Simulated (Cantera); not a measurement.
An isothermal, constant-pressure homogeneous reactor starts with 34.5 % CH₄, 65.5 % H₂O, at 1823 K and 500000 Pa.

Cantera simulation using GRI-Mech 3.0 (53 species, 325 reactions); the numbers are that mechanism's predictions, not measurements.

One state of this run: x CH₄ = 1.09e-6; x H₂O = 0.170; x H₂O₂ = 3.04e-12; x C₂H₂ = 8.66e-11; x O = 5.54e-10; x C₂H = <1e-12; x CH₂O = 2.47e-7. x: mole fraction; the columns are a selection and need not sum to one.

Task: Which value of t (s) does it belong to?
(A) 0.00196
(B) 0.000268
(C) 0.105
(D) 5.61

Result: D, 5.61
